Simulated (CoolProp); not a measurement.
A single-stage vapour-compression cycle with the fluid: evaporating at 312.15 K (dew point), condensing at 357.15 K (bubble point), superheat 8 K, subcooling 2 K, compressor efficiency 0.85, no pressure losses. The same conditions are run with several fluids, on thermodynamics alone (safety and materials aside).

The numbers come from the reference Helmholtz-energy equation of state of each fluid (n-pentane: Thol 2019; ethanol: Schroeder 2014; chlorine: Thol 2021; n-perfluorohexane: Gao 2022; carbonyl sulfide: Lemmon 2006; isopentane: Lemmon 2006) in CoolProp.

```
fluid              cooling COP  pressure ratio  discharge temperature (K)  refrigerating effect (kJ/kg)  volumetric capacity (kJ/m³)
-----------------  -----------  --------------  -------------------------  ----------------------------  ---------------------------
n-pentane                 4.84            3.64                      357.2                           262                          831
ethanol                   5.28            7.41                        ___                           798                          237
chlorine                  4.69            2.62                      417.4                           195                         6600
n-perfluorohexane         3.94            4.42                      357.2                          48.8                          337
carbonyl sulfide          4.11            2.46                      397.5                           167                          ___
isopentane                 ___            3.43                      357.2                           242                         1020
```

**Question.** Some entries are withheld; supply them.

**Answer.** 
- ethanol, discharge temperature (K): 414.2
- carbonyl sulfide, volumetric capacity (kJ/m³): 8260
- isopentane, cooling COP: 4.77

The compression ends wet for: n-pentane; n-perfluorohexane; isopentane.
